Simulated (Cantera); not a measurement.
A Cantera script and its output.

```python
import numpy as np
import cantera as ct

gas = ct.Solution("gri30.yaml")
gas.TPX = 1600, 1900000, {'C2H4': 1, 'O2': 3, 'N2': 11.3}
reactor = ct.IdealGasConstPressureReactor(gas, energy="on", clone=False)
net = ct.ReactorNet([reactor])
net.rtol, net.atol = 1e-08, 1e-16
show = ['C2H4', 'O2', 'CH3', 'CH2O', 'NO']
times = np.geomspace(5e-06, 0.6, 10)

steps = ct.SolutionArray(gas, extra=["t"])
rows = []
print(f"{'t/s':>10s}{'T/K':>9s}{'P/Pa':>11s}" + "".join(f"{s:>11s}" for s in show))
for t in times:
    while net.time < t:
        t_next = net.step()
        steps.append(gas.state, t=t_next)
    rows.append([np.interp(t, steps.t, y) for y in (steps.T, steps.P, *steps(*show).X.T)])
    print(f"{t:10.3e}{rows[-1][0]:9.1f}{rows[-1][1]:11.4g}" + "".join(f"{x:11.3e}" for x in rows[-1][2:]))
rate = np.gradient(steps.T, steps.t)
print("integrator steps:", len(steps.t))
if steps.T.max() > steps.T[0] + 200:
    print(f"time of steepest temperature rise: {steps.t[rate.argmax()]:.4e} s")
gas.TPX = 1600, 1900000, {'C2H4': 1, 'O2': 3, 'N2': 11.3}
gas.equilibrate("HP")
print(f"equilibrium (HP): T = {gas.T:.1f} K  " + "  ".join(f"{s} {gas[s].X[0]:.3e}" for s in show))
```

It prints:

```
       t/s      T/K       P/Pa       C2H4         O2        CH3       CH2O         NO
 5.000e-06   3052.3    1.9e+06  8.765e-21  2.599e-02  4.960e-13  4.198e-09  9.129e-04
 1.834e-05   3095.8    1.9e+06  9.255e-21  2.245e-02  5.392e-13  3.971e-09  5.164e-03
 6.725e-05   3082.6    1.9e+06  1.053e-20  1.969e-02  5.727e-13  4.120e-09  1.254e-02
 2.466e-04   3078.3    1.9e+06  1.098e-20  1.884e-02  5.841e-13  4.172e-09  1.483e-02
 9.044e-04   3078.3    1.9e+06  1.099e-20  1.884e-02  5.842e-13  4.172e-09  1.484e-02
 3.317e-03   3078.3    1.9e+06  1.099e-20  1.884e-02  5.842e-13  4.172e-09  1.484e-02
 1.216e-02   3078.3    1.9e+06  1.099e-20  1.884e-02  5.842e-13  4.172e-09  1.484e-02
 4.461e-02   3078.3    1.9e+06  1.099e-20  1.884e-02  5.842e-13  4.172e-09  1.484e-02
 1.636e-01   3078.3    1.9e+06  1.099e-20  1.884e-02  5.842e-13  4.172e-09  1.484e-02
 6.000e-01   3078.3    1.9e+06  1.099e-20  1.884e-02  5.842e-13  4.172e-09  1.484e-02
integrator steps: 1698
time of steepest temperature rise: 2.2601e-06 s
equilibrium (HP): T = 3078.3 K  C2H4 1.196e-20  O2 1.884e-02  CH3 7.491e-13  CH2O 4.172e-09  NO 1.484e-02
```

Computed with Cantera and GRI-Mech 3.0 (53 species, 325 reactions). GRI-Mech 3.0 was tuned for natural gas; its chemistry of ethylene as a main component is partial and can be far from experiment. The pressure lies above the range GRI-Mech 3.0 was tuned for (to about 10 atm). Above 3000 K some thermodynamic fits are extrapolated.
